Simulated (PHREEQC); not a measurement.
Part of a PHREEQC output (ion-association model, phreeqc.dat) (species under 1e-09 mol/kgw left out):

```
Initial solution 1.

-----------------------------Solution composition------------------------------

	Elements           Molality       Moles

	B                 1.100e-04   1.100e-04
	Cu(2)             1.200e-02   1.200e-02
	F                 4.400e-04   4.400e-04
	S(6)              1.200e-02   1.200e-02

----------------------------Description of solution----------------------------

                                       pH  =   3.881      Charge balance
                                       pe  =   4.000
    Specific Conductance (µS/cm,  70°C)  = 3775
                        Density (g/cm³)  =   0.97965
                               Volume (L)  =   1.02274
                        Activity of water  =   1.000
                 Ionic strength (mol/kgw)  =   3.158e-02
                       Mass of water (kg)  =   1.000e+00
                 Total alkalinity (eq/kg)  =  -4.400e-04
                       Temperature (°C)  =  70.00
                  Electrical balance (eq)  =   4.230e-14
 Percent error, 100*(Cat-|An|)/(Cat+|An|)  =   0.00
                               Iterations  =   7
                                  Total H  = 1.110132e+02
                                  Total O  = 5.555456e+01

----------------------------Distribution of species----------------------------

                                               Log       Log       Log    mole V
   Species          Molality    Activity  Molality  Activity     Gamma  cm³/mol

   H+              1.526e-04   1.316e-04    -3.816    -3.881    -0.064      0.00
   OH-             1.483e-09   1.228e-09    -8.829    -8.911    -0.082     -4.00
   H2O             5.551e+01   9.997e-01     1.744    -0.000     0.000     18.43
B             1.100e-04
   H3BO3           1.099e-04   1.107e-04    -3.959    -3.956     0.003     41.43
   BF2(OH)2-       6.333e-08   5.281e-08    -7.198    -7.277    -0.079     (0)
   BF(OH)3-        1.940e-08   1.618e-08    -7.712    -7.791    -0.079     (0)
   H2BO3-          1.185e-09   9.885e-10    -8.926    -9.005    -0.079     (0)
   BF3OH-          1.089e-09   9.082e-10    -8.963    -9.042    -0.079     (0)
Cu(2)         1.200e-02
   Cu+2            7.881e-03   4.023e-03    -2.103    -2.395    -0.292    -27.26
   CuSO4           4.080e-03   4.110e-03    -2.389    -2.386     0.003     16.49
   CuF+            3.062e-05   2.553e-05    -4.514    -4.593    -0.079     (0)
   Cu2(OH)2+2      4.104e-06   1.984e-06    -5.387    -5.703    -0.316     (0)
   CuOH+           3.675e-07   3.057e-07    -6.435    -6.515    -0.080     (0)
   Cu(OH)2         4.817e-09   4.852e-09    -8.317    -8.314     0.003     (0)
F             4.400e-04
   F-              2.943e-04   2.437e-04    -3.531    -3.613    -0.082     -1.98
   HF              1.146e-04   1.154e-04    -3.941    -3.938     0.003     13.74
   CuF+            3.062e-05   2.553e-05    -4.514    -4.593    -0.079     (0)
   HF2-            1.476e-07   1.231e-07    -6.831    -6.910    -0.079     22.69
   BF2(OH)2-       6.333e-08   5.281e-08    -7.198    -7.277    -0.079     (0)
   BF(OH)3-        1.940e-08   1.618e-08    -7.712    -7.791    -0.079     (0)
   BF3OH-          1.089e-09   9.082e-10    -8.963    -9.042    -0.079     (0)
S(6)          1.200e-02
   SO4-2           7.739e-03   3.819e-03    -2.111    -2.418    -0.307     16.47
   CuSO4           4.080e-03   4.110e-03    -2.389    -2.386     0.003     16.49
   HSO4-           1.811e-04   1.510e-04    -3.742    -3.821    -0.079     41.58

------------------------------Saturation indices-------------------------------

  Phase               SI** log IAP   log K(343 K,   1 atm)

  H2(g)           -15.94    -19.08   -3.14  H2
  H2O(g)           -0.52     -0.00    0.51  H2O
  O2(g)           -38.51    -41.60   -3.09  O2

**For a gas, SI = log10(fugacity). Fugacity = pressure * phi / 1 atm.
  For ideal gases, phi = 1.
```

What share of the Cu does its main species hold, and what mean charge does dissolved Cu carry?

Cu+2 holds 66 % of the Cu; over all its species the charge per Cu is 1.32.

This is a speciation only: nothing precipitates in the calculation. Complexes and solids missing from the database can't appear. Away from 25 °C the constants follow the database's enthalpies or fits; those with neither stay at their 25 °C values. Real BF4- forms and hydrolyses slowly; the run takes it at equilibrium. Rows of some solids may be left out of the saturation table. The pe isn't typed and stays at its default of 4, so the indices of metals, sulfur and redox gases mean little. Solids whose constants lack an enthalpy keep their 25 °C log K in the table.
